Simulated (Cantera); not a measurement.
Charge: 1 mol SiH₄, a varied amount of CH₄, 300 mol H₂, 0.12 mol C₂H₄, held at 0.133 bar.

Points: T (K) = 1075, 1175, 1275, 1375, 1475, 1575, 1675, 1775, 1875, 1975, 2075, 2175, 2275; n(CH4) (mol) = 0.08, 0.1, 0.13, 0.16, 0.2, 0.25, 0.31, 0.39, 0.49.

Cantera's Mixture.equilibrate('TP', solver="vcs", rtol=1e-11, max_steps=5000) on the NASA tables stopped like this:

```
ERROR: FAILURE its = 5001!

*******************************************************************************
CanteraError thrown by MultiPhase::equilibrate:
VCS solver failed. Return code: -1
*******************************************************************************
```

Q: What got this run through?

A: This is not unique; one that fits is The failure is numerical, not chemical. The same input converged with solver="gibbs", rtol=1e-10, max_steps=50000, and the result passed a check of the equilibrium conditions:
```
   1075       0.08  Si(cr) + SiC(b)
   1075        0.1  Si(cr) + SiC(b)
   1075       0.13  Si(cr) + SiC(b)
   1075       0.16  Si(cr) + SiC(b)
   1075        0.2  Si(cr) + SiC(b)
   1075       0.25  Si(cr) + SiC(b)
   1075       0.31  Si(cr) + SiC(b)
   1075       0.39  Si(cr) + SiC(b)
   1075       0.49  Si(cr) + SiC(b)
   1175       0.08  Si(cr) + SiC(b)
   1175        0.1  Si(cr) + SiC(b)
   1175       0.13  Si(cr) + SiC(b)
   1175       0.16  Si(cr) + SiC(b)
   1175        0.2  Si(cr) + SiC(b)
   1175       0.25  Si(cr) + SiC(b)
   1175       0.31  Si(cr) + SiC(b)
   1175       0.39  Si(cr) + SiC(b)
   1175       0.49  Si(cr) + SiC(b)
   1275       0.08  Si(cr) + SiC(b)
   1275        0.1  Si(cr) + SiC(b)
   1275       0.13  Si(cr) + SiC(b)
   1275       0.16  Si(cr) + SiC(b)
   1275        0.2  Si(cr) + SiC(b)
   1275       0.25  Si(cr) + SiC(b)
   1275       0.31  Si(cr) + SiC(b)
   1275       0.39  Si(cr) + SiC(b)
   1275       0.49  Si(cr) + SiC(b)
   1375       0.08  Si(cr) + SiC(b)
   1375        0.1  Si(cr) + SiC(b)
   1375       0.13  Si(cr) + SiC(b)
   1375       0.16  Si(cr) + SiC(b)
   1375        0.2  Si(cr) + SiC(b)
   1375       0.25  Si(cr) + SiC(b)
   1375       0.31  Si(cr) + SiC(b)
   1375       0.39  Si(cr) + SiC(b)
   1375       0.49  Si(cr) + SiC(b)
   1475       0.08  Si(cr) + SiC(b)
   1475        0.1  Si(cr) + SiC(b)
   1475       0.13  Si(cr) + SiC(b)
   1475       0.16  Si(cr) + SiC(b)
   1475        0.2  Si(cr) + SiC(b)
   1475       0.25  Si(cr) + SiC(b)
   1475       0.31  Si(cr) + SiC(b)
   1475       0.39  Si(cr) + SiC(b)
   1475       0.49  Si(cr) + SiC(b)
   1575       0.08  Si(cr) + SiC(b)
   1575        0.1  Si(cr) + SiC(b)
   1575       0.13  Si(cr) + SiC(b)
   1575       0.16  Si(cr) + SiC(b)
   1575        0.2  Si(cr) + SiC(b)
   1575       0.25  Si(cr) + SiC(b)
   1575       0.31  Si(cr) + SiC(b)
   1575       0.39  Si(cr) + SiC(b)
   1575       0.49  Si(cr) + SiC(b)
   1675       0.08  Si(cr) + SiC(b)
   1675        0.1  Si(cr) + SiC(b)
   1675       0.13  Si(cr) + SiC(b)
   1675       0.16  Si(cr) + SiC(b)
   1675        0.2  Si(cr) + SiC(b)
   1675       0.25  Si(cr) + SiC(b)
   1675       0.31  Si(cr) + SiC(b)
   1675       0.39  Si(cr) + SiC(b)
   1675       0.49  Si(cr) + SiC(b)
   1775       0.08  Si(L) + SiC(b)
   1775        0.1  Si(L) + SiC(b)
   1775       0.13  Si(L) + SiC(b)
   1775       0.16  Si(L) + SiC(b)
   1775        0.2  Si(L) + SiC(b)
   1775       0.25  Si(L) + SiC(b)
   1775       0.31  Si(L) + SiC(b)
   1775       0.39  Si(L) + SiC(b)
   1775       0.49  Si(L) + SiC(b)
   1875       0.08  Si(L) + SiC(b)
   1875        0.1  Si(L) + SiC(b)
   1875       0.13  Si(L) + SiC(b)
   1875       0.16  Si(L) + SiC(b)
   1875        0.2  Si(L) + SiC(b)
   1875       0.25  Si(L) + SiC(b)
   1875       0.31  Si(L) + SiC(b)
   1875       0.39  Si(L) + SiC(b)
   1875       0.49  Si(L) + SiC(b)
   1975       0.08  Si(L) + SiC(b)
   1975        0.1  Si(L) + SiC(b)
   1975       0.13  Si(L) + SiC(b)
   1975       0.16  Si(L) + SiC(b)
   1975        0.2  Si(L) + SiC(b)
   1975       0.25  Si(L) + SiC(b)
   1975       0.31  Si(L) + SiC(b)
   1975       0.39  Si(L) + SiC(b)
   1975       0.49  Si(L) + SiC(b)
   2075       0.08  Si(L) + SiC(b)
   2075        0.1  Si(L) + SiC(b)
   2075       0.13  Si(L) + SiC(b)
   2075       0.16  Si(L) + SiC(b)
   2075        0.2  Si(L) + SiC(b)
   2075       0.25  Si(L) + SiC(b)
   2075       0.31  Si(L) + SiC(b)
   2075       0.39  Si(L) + SiC(b)
   2075       0.49  SiC(b)
   2175       0.08  SiC(b)
   2175        0.1  SiC(b)
   2175       0.13  SiC(b)
   2175       0.16  SiC(b)
   2175        0.2  SiC(b)
   2175       0.25  SiC(b)
   2175       0.31  SiC(b)
   2175       0.39  SiC(b)
   2175       0.49  SiC(b)
   2275       0.08  SiC(b)
   2275        0.1  SiC(b)
   2275       0.13  SiC(b)
   2275       0.16  SiC(b)
   2275        0.2  SiC(b)
   2275       0.25  SiC(b)
   2275       0.31  SiC(b)
   2275       0.39  SiC(b)
   2275       0.49  SiC(b)
```

The gas is ideal and each condensed phase is pure. Mutual solubility and eutectic melting of coexisting phases are not modelled.
